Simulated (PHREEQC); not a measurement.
A PHREEQC input (ion-association model, wateq4f.dat):

```
SOLUTION 1
  temp 25
  units mg/kgw
  pH 5.63
  pe 11.5
  Na 2.07
  K 1.06
  Ca 1.75
  Mg 0.934
  Cl 5.13
  S(6) 2.39 as SO4
  Alkalinity 5.69 as HCO3
  Sr 0.0367
END
USE solution 1
EQUILIBRUM_PHASES 1
  Celestite 0 0
  CO2(g) -2 10
END
```

The run finishes with these warnings:
```
WARNING: Unknown input, no keyword has been specified.
WARNING: 	  Celestite 0 0
WARNING: 	  CO2(g) -2 10
```

Its last state differs from that of the intended input:

```tsv
quantity	as run	intended
pH	5.63	5.79
ionic strength (mol/kgw)	0.000393	0.000392
CO2 (mol/kgw)	0.000492	0.000340
HSO4- (mol/kgw)	5.22e-9	3.64e-9
CO3-2 (mol/kgw)	2.04e-9	2.91e-9
CaCO3 (mol/kgw)	1.24e-10	1.77e-10
```

The fault: the keyword misspelt. The line should read `EQUILIBRIUM_PHASES 1` where the input has `EQUILIBRUM_PHASES 1`.
